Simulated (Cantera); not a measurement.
Predominance diagram of Cr at 1402 °C against the partial pressures of O2 and N2 (log10, bar). Source: NASA polynomial tables (part measured, part estimated), evaluated in Cantera. Candidates: Cr(s), CrN(s), Cr2N(s), Cr2O3(s). Only these pure phases compete in this equilibrium. 

```
log p(N2) \ log p(O2)
        columns: -16, -15.1, -14.2, -13.3, -12.4, -11.5, -10.6, -9.7, -8.8, -7.9, -7.1, -6.2, -5.3, -4.4, -3.5, -2.6, -1.7, -0.8, 0.1, 1
      0  A A B B B B B B B B B B B B B B B B B B
   -0.6  C C B B B B B B B B B B B B B B B B B B
   -1.2  C C B B B B B B B B B B B B B B B B B B
   -1.8  C C B B B B B B B B B B B B B B B B B B
   -2.3  C C B B B B B B B B B B B B B B B B B B
   -2.9  C C B B B B B B B B B B B B B B B B B B
   -3.5  C C B B B B B B B B B B B B B B B B B B
   -4.1  C C B B B B B B B B B B B B B B B B B B
   -4.7  C C B B B B B B B B B B B B B B B B B B
   -5.2  C C B B B B B B B B B B B B B B B B B B
   -5.8  C C B B B B B B B B B B B B B B B B B B
   -6.4  C C B B B B B B B B B B B B B B B B B B
     -7  C C B B B B B B B B B B B B B B B B B B
```

A: Cr2N(s); B: Cr2O3(s); C: Cr(s).
